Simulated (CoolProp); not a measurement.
A single-stage vapour-compression cycle with CHF3 (R23): evaporating at 223.15 K (dew point), condensing at 245.15 K (bubble point), superheat 0 K, subcooling 2 K, compressor efficiency 0.85, no pressure losses. Each further row changes one setting.

Values from CoolProp's reference Helmholtz-energy equation of state, Penoncello 2003.

| case | cooling COP | pressure ratio | discharge temperature (K) | refrigerating effect (kJ/kg) | volumetric capacity (kJ/m³) |
|---|---|---|---|---|---|
| as stated | 7.66 | 2.25 | 265.2 | 182 | 3730 |
| evaporating temperature 228.15 K | … | … | 260.0 | 184 | 4560 |
| condensing temperature 240.15 K | 10.2 | 1.90 | … | 190 | 3870 |
| subcooling 7 K | 7.96 | 2.25 | 265.2 | 190 | 3870 |
| superheat 10 K | 7.49 | 2.25 | 276.7 | 191 | 3650 |
| compressor efficiency 0.75 | 6.76 | 2.25 | 268.8 | 182 | 3730 |

Task: What belongs in the gaps?

Result: 
- evaporating temperature 228.15 K, cooling COP: 10.4
- evaporating temperature 228.15 K, pressure ratio: 1.84
- condensing temperature 240.15 K, discharge temperature (K): 255.9
